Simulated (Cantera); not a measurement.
A freely propagating, adiabatic, planar premixed flame of C2H4 : O2 : N2 = 0.78 : 4.55 : 17.1 (molar parts), equivalence ratio 0.51, unburnt at 525 K and 0.290 bar; mixture-averaged transport, grid criteria slope 0.08 and curve 0.16, no radiation.

Model: GRI-Mech 3.0 (53 species, 325 reactions), integrated in Cantera. GRI-Mech 3.0 was tuned for natural gas; its chemistry of ethylene as a main component is partial and can be far from experiment. Burning velocities carry a grid error of a few per cent, more on coarse grids.

x: mole fraction of selected species; z is measured from the peak of heat release.

```json
[
 {"z (mm)": "-3.48", "T (K)": "525", "u (m/s)": "1.07", "x C2H4": "0.0348", "x O2": "0.203", "x O": "<1e-8", "x H2": "…", "x CH3": "<1e-8", "x H": "<1e-8"},
 {"z (mm)": "-2.32", "T (K)": "526", "u (m/s)": "1.07", "x C2H4": "0.0348", "x O2": "0.203", "x O": "<1e-8", "x H2": "…", "x CH3": "1.07e-8", "x H": "<1e-8"},
 {"z (mm)": "-1.74", "T (K)": "528", "u (m/s)": "1.08", "x C2H4": "0.0347", "x O2": "0.202", "x O": "<1e-8", "x H2": "…", "x CH3": "4.87e-8", "x H": "<1e-8"},
 {"z (mm)": "-1.16", "T (K)": "546", "u (m/s)": "1.12", "x C2H4": "0.0344", "x O2": "0.201", "x O": "1.40e-8", "x H2": "…", "x CH3": "3.41e-7", "x H": "1.89e-8"},
 {"z (mm)": "-0.581", "T (K)": "729", "u (m/s)": "1.50", "x C2H4": "0.0292", "x O2": "0.187", "x O": "3.61e-6", "x H2": "…", "x CH3": "3.41e-5", "x H": "2.19e-5"},
 {"z (mm)": "-0.290", "T (K)": "1009", "u (m/s)": "2.10", "x C2H4": "0.0183", "x O2": "0.164", "x O": "6.60e-5", "x H2": "0.00488", "x CH3": "0.000214", "x H": "0.000343"},
 {"z (mm)": "0", "T (K)": "1300", "u (m/s)": "2.72", "x C2H4": "0.00541", "x O2": "0.136", "x O": "0.000753", "x H2": "0.00523", "x CH3": "0.000268", "x H": "0.00142"},
 {"z (mm)": "0.290", "T (K)": "1439", "u (m/s)": "3.02", "x C2H4": "0.000485", "x O2": "0.119", "x O": "0.00328", "x H2": "…", "x CH3": "5.45e-5", "x H": "0.00267"},
 {"z (mm)": "0.581", "T (K)": "1481", "u (m/s)": "3.10", "x C2H4": "1.72e-5", "x O2": "0.112", "x O": "0.00579", "x H2": "…", "x CH3": "3.47e-6", "x H": "0.00357"},
 {"z (mm)": "1.16", "T (K)": "1529", "u (m/s)": "3.19", "x C2H4": "1.64e-8", "x O2": "0.105", "x O": "0.00751", "x H2": "0.00220", "x CH3": "1.99e-8", "x H": "0.00437"},
 {"z (mm)": "2.32", "T (K)": "1597", "u (m/s)": "3.31", "x C2H4": "<1e-8", "x O2": "0.100", "x O": "0.00749", "x H2": "0.00214", "x CH3": "<1e-8", "x H": "0.00409"},
 {"z (mm)": "4.65", "T (K)": "1673", "u (m/s)": "3.45", "x C2H4": "<1e-8", "x O2": "0.0982", "x O": "0.00568", "x H2": "…", "x CH3": "<1e-8", "x H": "0.00252"},
 {"z (mm)": "9.29", "T (K)": "1736", "u (m/s)": "3.56", "x C2H4": "<1e-8", "x O2": "0.0977", "x O": "0.00329", "x H2": "…", "x CH3": "<1e-8", "x H": "0.00105"}
]
```

Complete the blanks.


- -3.48, x H2: 0.000149
- -2.32, x H2: 0.000491
- -1.74, x H2: 0.000926
- -1.16, x H2: 0.00184
- -0.581, x H2: 0.00371
- 0.290, x H2: 0.00402
- 0.581, x H2: 0.00281
- 4.65, x H2: 0.00168
- 9.29, x H2: 0.00100
